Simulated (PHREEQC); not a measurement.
Part of a PHREEQC output (ion-association model, phreeqc.dat) (species under 1e-09 mol/kgw left out):

```
Initial solution 1.

-----------------------------Solution composition------------------------------

	Elements           Molality       Moles

	Cl                1.200e-01   1.200e-01
	F                 5.802e-01   5.802e-01
	N(-3)             2.901e-01   2.901e-01
	Si                3.200e-05   3.200e-05

----------------------------Description of solution----------------------------

                                       pH  =   2.361      Charge balance
                                       pe  =   4.000
    Specific Conductance (µS/cm,  20°C)  = 25104
                        Density (g/cm³)  =   1.00576
                               Volume (L)  =   1.01508
                        Activity of water  =   0.985
                 Ionic strength (mol/kgw)  =   2.956e-01
                       Mass of water (kg)  =   1.000e+00
                 Total alkalinity (eq/kg)  =  -4.101e-01
                       Temperature (°C)  =  20.00
                  Electrical balance (eq)  =   6.911e-12
 Percent error, 100*(Cat-|An|)/(Cat+|An|)  =   0.00
                               Iterations  =  10
                                  Total H  = 1.125827e+02
                                  Total O  = 5.550622e+01

----------------------------Distribution of species----------------------------

                                               Log       Log       Log    mole V
   Species          Molality    Activity  Molality  Activity     Gamma  cm³/mol

   H+              5.549e-03   4.351e-03    -2.256    -2.361    -0.106      0.00
   H2O             5.551e+01   9.847e-01     1.744    -0.007     0.000     18.05
Cl            1.200e-01
   Cl-             1.200e-01   8.265e-02    -0.921    -1.083    -0.162     18.36
F             5.802e-01
   HF              3.114e-01   3.333e-01    -0.507    -0.477     0.030     12.26
   HF2-            9.308e-02   6.848e-02    -1.031    -1.164    -0.133     22.27
   F-              8.247e-02   5.584e-02    -1.084    -1.253    -0.169     -0.93
   SiF6-2          3.200e-05   8.384e-06    -4.495    -5.077    -0.582     44.07
N(-3)         2.901e-01
   NH4+            2.901e-01   1.872e-01    -0.538    -0.728    -0.190     18.13
   NH3             1.599e-08   1.711e-08    -7.796    -7.767     0.030     24.19
Si            3.200e-05
   SiF6-2          3.200e-05   8.384e-06    -4.495    -5.077    -0.582     44.07

------------------------------Saturation indices-------------------------------

  Phase               SI** log IAP   log K(293 K,   1 atm)

  Chalcedony      -14.90    -18.51   -3.61  SiO2
  H2(g)           -12.76    -15.85   -3.09  H2
  H2O(g)           -1.64     -0.01    1.63  H2O
  NH3(g)           -9.67     -7.77    1.90  NH3
  O2(g)           -59.48    -62.33   -2.85  O2
  Quartz          -14.45    -18.51   -4.06  SiO2
  SiO2(a)         -15.76    -18.51   -2.75  SiO2

**For a gas, SI = log10(fugacity). Fugacity = pressure * phi / 1 atm.
  For ideal gases, phi = 1.
```

Q: What share of the F does its main species hold, and what mean charge does dissolved F carry?

A: HF holds 54 % of the F; over all its species the charge per F is -0.30.

This is a speciation only: nothing precipitates in the calculation. Complexes and solids missing from the database can't appear. SiF6-2 is the database's only silicon fluoride. Rows of some solids may be left out of the saturation table. The pe isn't typed and stays at its default of 4, so the indices of metals, sulfur and redox gases mean little. The printed conductance leaves out ions that have no diffusion coefficient in the database.
